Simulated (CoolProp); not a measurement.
A single-stage vapour-compression cycle with the fluid: evaporating at 318.15 K (dew point), condensing at 369.15 K (bubble point), superheat 10 K, subcooling 0 K, compressor efficiency 0.6, no pressure losses. The same conditions are run with several fluids, on thermodynamics alone (safety and materials aside).

Computed with CoolProp (reference Helmholtz-energy equation of state of each fluid (R11: Jacobsen 1992; cyclopropane: Polt 1992; n-pentane: Thol 2019; R1234ze(Z): Akasaka 2019; cyclopentane: Gedanitz 2015; dimethyl ether: Wu 2011)). The equations of Platzer and Polt are older, rougher fits.

Task: Rank R11, cyclopropane, n-pentane, R1234ze(Z), cyclopentane, dimethyl ether by cooling COP, highest first.

Result: cyclopentane (3.14), R11 (3.08), n-pentane (2.87), R1234ze(Z) (2.79), dimethyl ether (2.60), cyclopropane (2.58)

```csv
fluid,pressure ratio,discharge temperature (K),refrigerating effect (kJ/kg),volumetric capacity (kJ/m³)
R11,3.71,404.4,132,1420
cyclopropane,2.84,402.6,247,5440
n-pentane,3.98,378.4,238,901
R1234ze(Z),3.67,391.1,130,2030
cyclopentane,4.31,396.4,301,700
dimethyl ether,3.02,402.5,243,4860
```
